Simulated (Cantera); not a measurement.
Input (Python, Cantera) and output of one run.

```python
import numpy as np
import cantera as ct

gas_names = """
    C CCL CCL2 CCL3 CCL4 CH CHCL CHCL3 CH2 CH2CL2 CH3 CH3CL CH4 C2 C2CL2 C2CL4 C2CL6 C2H C2HCL
    C2H2,acetylene C2H2,vinylidene C2H3,vinyl C2H4 C2H5 C2H6 C3 C3H3,propargyl C3H4,allene C3H4,propyne
    C3H4,cyclo- C3H5,allyl C3H6,propylene C3H6,cyclo- C3H7,n-propyl C3H7,i-propyl C3H8 C4 C4H2
    C4H4,1,3-cyclo- C4H6,butadiene C4H6,2-butyne C4H6,cyclo- C4H8,1-butene C4H8,cis2-buten
    C4H8,tr2-butene C4H8,isobutene C4H8,cyclo- C4H9,n-butyl C4H9,i-butyl C4H9,s-butyl C4H9,t-butyl
    C4H10,isobutane C4H10,n-butane C5 C5H6,1,3cyclo- C5H8,cyclo- C5H10,1-pentene C5H10,cyclo-
    C5H11,pentyl C5H11,t-pentyl C5H12,n-pentane C5H12,i-pentane CH3C(CH3)2CH3 C6H2 C6H5,phenyl C6H6
    C6H10,cyclo- C6H12,1-hexene C6H12,cyclo- C6H13,n-hexyl C7H7,benzyl C7H8 C7H14,1-heptene
    C7H15,n-heptyl C7H16,n-heptane C8H8,styrene C8H10,ethylbenz C8H16,1-octene C8H17,n-octyl
    C8H18,isooctane C8H18,n-octane C9H19,n-nonyl C10H8,naphthale C10H21,n-decyl C12H9,o-bipheny
    C12H10,bipheny CL CL2 H HCL H2 Si SiC SiC2 SiC4H12 SiCL SiCL2 SiCL3 SiCL4 SiH SiHCL3 SiH2 SiH2CL2
    SiH3 SiH3CL SiH4 Si2 Si2C Si3
""".split()
cond_names = """
    C(gr) C6H6(L) C7H8(L) C8H18(L),n-octa Si(cr) Si(L) SiC(b)
""".split()


def load(file, names, dense=False):
    # The tables refer to 1 bar. Condensed volumes are neglected.
    table = {s.name: s for s in ct.Species.list_from_file(file)}
    out = []
    for n in names:
        d = dict(table[n].input_data)
        d["thermo"] = dict(d["thermo"], **{"reference-pressure": 1e5})
        if dense:
            d["equation-of-state"] = {"model": "constant-volume", "density": "1e6 g/cm^3"}
        out.append(ct.Species.from_dict(d))
    return out


gas = ct.Solution(thermo="ideal-gas", species=load("nasa_gas.yaml", gas_names))
cond = {s.name: ct.Solution(thermo="fixed-stoichiometry", species=[s], name=s.name)
        for s in load("nasa_condensed.yaml", cond_names, dense=True)}
atoms = {
    'SiCl4': {'Si': 1, 'CL': 4},
    'C2H2': {'C': 2, 'H': 2},
    'H2': {'H': 2},
}
top_T = {'C(gr)': 4500, 'SiC(b)': 3050}  # K; cautious upper limits of use, not melting points


def equilibrate(T, P, feed):
    n = {}
    for name, mol in feed.items():
        for a, k in atoms[name].items():
            n[a] = n.get(a, 0.0) + k * mol
    gas.TPX = T, P, n
    mass = sum(n.values()) * gas.mean_molecular_weight
    gas.equilibrate("TP")
    valid = [c for c in cond.values() if c.min_temp <= T <= top_T.get(c.name, c.max_temp)]
    mix = ct.Mixture([(gas, mass / gas.mean_molecular_weight)] + [(c, 0.0) for c in valid])
    mix.T, mix.P = T, P
    mix.equilibrate("TP", solver="vcs", rtol=1e-11, max_steps=5000)
    return mix


results = []
feed = {'SiCl4': 1, 'C2H2': 0.14, 'H2': 89}  # mol
T = 2148  # K
for P in [100, 240, 560, 1300, 3200, 7500, 18000, 42000, 100000]:
    mix = equilibrate(T, P, feed)
    results.append((T, P, feed, dict(zip(mix.species_names, mix.species_moles))))

top = {s: max(r[3][s] / sum(r[3][g] for g in gas_names) for r in results) for s in gas_names}
cols = sorted((s for s in top if top[s] > 1e-06), key=lambda s: -top[s])[:7]
seen = [c for c in cond_names if any(r[3].get(c, 0) > 1e-12 for r in results)]
print("log10 of partial pressures in bar; condensed amounts in mol")
print(f"{'P/Pa':>10s}" + "".join(f"{s[:9]:>10s}" for s in cols + seen))
for T, P, feed, n in results:
    ng = sum(n[g] for g in gas_names)
    print(f"{P:10.4g}" + "".join(f"{np.log10(max(n[s] / ng * P / 1e5, 1e-99)):10.3f}" for s in cols)
          + "".join(f"{n.get(c, 0):10.4g}" for c in seen))
```

It prints:

```
log10 of partial pressures in bar; condensed amounts in mol
      P/Pa        H2         H       HCL        Si        CL     SiCL2 C2H2,acet     Si(L)    SiC(b)
       100    -3.082    -3.921    -4.438    -5.045    -5.413    -6.874    -6.032         0         0
       240    -2.681    -3.720    -4.038    -4.686    -5.213    -6.114    -5.656         0         0
       560    -2.299    -3.530    -3.660    -4.404    -5.026    -5.459    -5.604         0     0.136
      1300    -1.924    -3.342    -3.295    -4.128    -4.848    -4.828    -5.780         0    0.2237
      3200    -1.526    -3.143    -2.916    -3.844    -4.669    -4.184    -5.951         0    0.2518
      7500    -1.151    -2.956    -2.560    -3.658    -4.500    -3.661    -5.949   0.06273    0.2635
   1.8e+04    -0.768    -2.764    -2.175    -3.658    -4.307    -3.274    -5.566    0.2592    0.2711
   4.2e+04    -0.398    -2.579    -1.805    -3.658    -4.121    -2.903    -5.196    0.3446    0.2738
     1e+05    -0.020    -2.390    -1.426    -3.658    -3.932    -2.524    -4.818    0.3859    0.2738
```

These are equilibrium values from Cantera (NASA tables, ideal gas, pure condensed phases), not measurements of a reactor. Mutual solubility and eutectic melting of coexisting phases are not modelled. The tables' values for SiCl, SiCl3 are old estimates; treat these amounts as uncertain. Gases not in the tables: Si2H6 and higher silanes.
